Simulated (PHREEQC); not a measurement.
Predominance of Ca at 25 °C: total Ca 9e-08 mol/kgw, in an inert sodium salt; pH is set by adding NaOH or an inert acid, and the ionic strength runs from 0.0010 to 0.62 mol/kgw over the map. No CO2 enters from the air. The second axis is log10 of total P in mol/kgw; Ca is present as Ca, under 0.21 atm of O2. The run lets Portlandite, Hydroxyapatite precipitate or redissolve, and no other solid.  Each point names the form that holds most of the Ca.

The numbers come from PHREEQC with the ion-association model, wateq4f.dat.

Problem. At log total P = -1.2, how does the predominant form change with pH (grid from 4 to 13, step 0.75)?

Solution. Ca+2 at pH 4 to 6.25; CaHPO4 (aq) at pH 7 to 7.75; CaPO4- at pH 8.5 to 13.

Problem. At log total P = -1.7, how does the predominant form change with pH (grid from 4 to 13, step 0.75)?

Solution. Ca+2 at pH 4 to 6.25; CaHPO4 (aq) at pH 7 to 8.5; CaPO4- at pH 9.25 to 13.

Phases and species missing from the database can't appear, and slow reactions may keep a real system off this map. H3PO4, which wateq4f.dat lacks, is added to it with the constant of phreeqc.dat.
